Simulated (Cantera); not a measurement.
Feed: 1 mol SiH₄, 0.14 mol C₃H₈, a varied amount of H₂, at 31.0 mbar.

Method: chemical equilibrium by Gibbs-energy minimisation in Cantera with the NASA 1993 tables (ideal gas, pure condensed phases). Candidate condensed phases: C, C₆H₆, C₇H₈, C₈H₁₈, Si, SiC; 87 gas species. Mutual solubility and eutectic melting of coexisting phases are not modelled. The numbers say what is thermodynamically allowed, not how fast it happens.

Stable condensed phases, one row left out:

```
T in °C \ n(H₂) in mol
          130  170  210  270  340  420  540  680  860 1100
   2075     A    A    A    A    A    A    A    A    A    A
   1975     B    B    A    A    A    A    A    A    A    A
   1875     B    B    B    B    B    B    A    A    A    A
   1775     C    C    B    B    B    B    B    B    B    B
   1575     C    C    C    C    C    C    C    C    C    C
   1475     C    C    C    C    C    C    C    C    C    C
   1375     C    C    C    C    C    C    C    C    C    C
   1275     C    C    C    C    C    C    C    C    C    C
   1175     C    C    C    C    C    C    C    C    C    C
   1075     C    C    C    C    C    C    C    C    C    C
    975     C    C    C    C    C    C    C    C    C    C
    875     C    C    C    C    C    C    C    C    C    C
```

A: gas only; B: SiC; C: Si + SiC.

Problem. Give the row for 1675 °C.

Solution. 130: Si + SiC; 170: Si + SiC; 210: Si + SiC; 270: Si + SiC; 340: Si + SiC; 420: Si + SiC; 540: Si + SiC; 680: SiC; 860: SiC; 1100: SiC.
